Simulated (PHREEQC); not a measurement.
Part of a PHREEQC output (ion-association model, wateq4f.dat) (species under 1e-09 mol/kgw left out):

```
Initial solution 1.

-----------------------------Solution composition------------------------------

	Elements           Molality       Moles

	C(4)              3.000e-05   3.000e-05
	Cl                2.202e-02   2.202e-02
	N(-3)             2.200e-02   2.200e-02
	Na                8.400e-05   8.400e-05

----------------------------Description of solution----------------------------

                                       pH  =   5.465      Charge balance
                                       pe  =   4.000
                        Activity of water  =   0.999
                 Ionic strength (mol/kgw)  =   2.203e-02
                       Mass of water (kg)  =   1.000e+00
                 Total alkalinity (eq/kg)  =   6.000e-05
                       Total CO2 (mol/kg)  =   3.000e-05
                       Temperature (°C)  =  74.00
                  Electrical balance (eq)  =   1.191e-17
 Percent error, 100*(Cat-|An|)/(Cat+|An|)  =   0.00
                               Iterations  =   8
                                  Total H  = 1.111004e+02
                                  Total O  = 5.550628e+01

----------------------------Distribution of species----------------------------

                                               Log       Log       Log    mole V
   Species          Molality    Activity  Molality  Activity     Gamma  cm³/mol

   H+              3.914e-06   3.427e-06    -5.407    -5.465    -0.058      0.00
   OH-             6.399e-08   5.432e-08    -7.194    -7.265    -0.071     (0)
   H2O             5.551e+01   9.992e-01     1.744    -0.000     0.000     18.47
C(4)          3.000e-05
   CO2             2.578e-05   2.591e-05    -4.589    -4.586     0.002     (0)
   HCO3-           4.217e-06   3.624e-06    -5.375    -5.441    -0.066     (0)
Cl            2.202e-02
   Cl-             2.202e-02   1.871e-02    -1.657    -1.728    -0.071     (0)
N(-3)         2.200e-02
   NH4+            2.194e-02   1.871e-02    -1.659    -1.728    -0.069     (0)
   NH3             5.963e-05   5.963e-05    -4.225    -4.225     0.000     (0)
Na            8.400e-05
   Na+             8.400e-05   7.183e-05    -4.076    -4.144    -0.068     (0)

------------------------------Saturation indices-------------------------------

  Phase               SI** log IAP   log K(347 K,   1 atm)

  CO2(g)           -2.72     -4.59   -1.87  CO2
  H2(g)           -18.93    -22.26   -3.33  H2
  H2O(g)           -0.42     -0.00    0.42  H2O
  Halite           -7.55     -5.87    1.68  NaCl
  Nahcolite        -9.42     -9.58   -0.16  NaHCO3
  Natron          -18.71    -18.39    0.32  Na2CO3:10H2O
  NH3(g)           -5.15     -4.22    0.92  NH3
  O2(g)           -31.18    -34.28   -3.10  O2
  Thermonatrite   -18.22    -18.39   -0.16  Na2CO3:H2O
  Trona           -25.32    -27.97   -2.66  NaHCO3:Na2CO3:2H2O

**For a gas, SI = log10(fugacity). Fugacity = pressure * phi / 1 atm.
  For ideal gases, phi = 1.
```

Task: What share of the C does its main species hold, and what mean charge does dissolved C carry?

Result: CO2 holds 86 % of the C; over all its species the charge per C is -0.14.

Precipitation was switched off in this run. At this temperature some constants are extrapolated from 25 °C, and those without enthalpy data are left unchanged. Rows of some solids may be left out of the saturation table. The pe isn't typed and stays at its default of 4, so the indices of metals, sulfur and redox gases mean little. Solids whose constants lack an enthalpy keep their 25 °C log K in the table.
